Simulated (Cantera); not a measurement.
What does this Cantera script print?

```python
import numpy as np
import cantera as ct

gas_names = """
    CO2 COS O2 S2 SO2 CS2 O3
""".split()
cond_names = """
    S(cr1) S(cr2) S(L) C(gr)
""".split()


# ... load() reads the species with a 1 bar reference pressure and builds the phases ...
species = {s.name: s for s in load("nasa_gas.yaml", gas_names) + load("nasa_condensed.yaml", cond_names)}
# Each term lists the table entries of one substance; the one whose range holds T is used.
reactions = {
    '2 CO2(g) + 2 S = 2 COS(g) + O2(g)':
        [(-2, ['CO2']), (-2, ['S(cr1)', 'S(cr2)', 'S(L)']), (2, ['COS']), (1, ['O2'])],
    '2 CO2(g) + 3 S2(g) = 2 SO2(g) + 2 CS2(g)':
        [(-2, ['CO2']), (-3, ['S2']), (2, ['SO2']), (2, ['CS2'])],
    '6 COS(g) = 3 CS2(g) + 2 O3(g) + 3 C':
        [(-6, ['COS']), (3, ['CS2']), (2, ['O3']), (3, ['C(gr)'])],
}


def pick(names, T):
    return next(species[n] for n in names if species[n].thermo.min_temp <= T <= species[n].thermo.max_temp)


results = []
for label, terms in reactions.items():
    print(label)
    print("     T/K   dH/kJ  dS/(J/K)   dG/kJ   log10 K")
    for T in [425, 525, 625, 725, 825]:
        used = [(nu, pick(names, T)) for nu, names in terms]
        dH = sum(nu * s.thermo.h(T) for nu, s in used) / 1e6
        dS = sum(nu * s.thermo.s(T) for nu, s in used) / 1e3
        dG = dH - T * dS / 1e3
        logK = -dG * 1e6 / (ct.gas_constant * T * np.log(10))
        results.append((label, T, dH, dS, dG, logK, [s.name for _, s in used]))
        print(f"{T:8g} {dH:8.1f} {dS:8.1f} {dG:8.1f} {logK:8.2f}")
```

It prints:

```
2 CO2(g) + 2 S = 2 COS(g) + O2(g)
     T/K   dH/kJ  dS/(J/K)   dG/kJ   log10 K
     425    504.0    160.4    435.8   -53.57
     525    499.9    151.8    420.2   -41.81
     625    496.5    145.7    405.4   -33.88
     725    494.1    142.3    391.0   -28.17
     825    492.0    139.5    376.9   -23.86
2 CO2(g) + 3 S2(g) = 2 SO2(g) + 2 CS2(g)
     T/K   dH/kJ  dS/(J/K)   dG/kJ   log10 K
     425     42.1   -139.8    101.6   -12.48
     525     42.5   -139.1    115.5   -11.49
     625     43.0   -138.2    129.4   -10.81
     725     43.7   -137.2    143.2   -10.31
     825     44.4   -136.3    156.8    -9.93
6 COS(g) = 3 CS2(g) + 2 O3(g) + 3 C
     T/K   dH/kJ  dS/(J/K)   dG/kJ   log10 K
     425   1464.2   -182.0   1541.6  -189.47
     525   1464.4   -181.7   1559.8  -155.19
     625   1465.0   -180.6   1577.9  -131.87
     725   1466.0   -179.2   1595.9  -114.98
     825   1467.1   -177.7   1613.8  -102.17
```

Source: NASA polynomial tables (part measured, part estimated), evaluated in Cantera. Condensed species are held in their standard states even where they would react or evaporate.
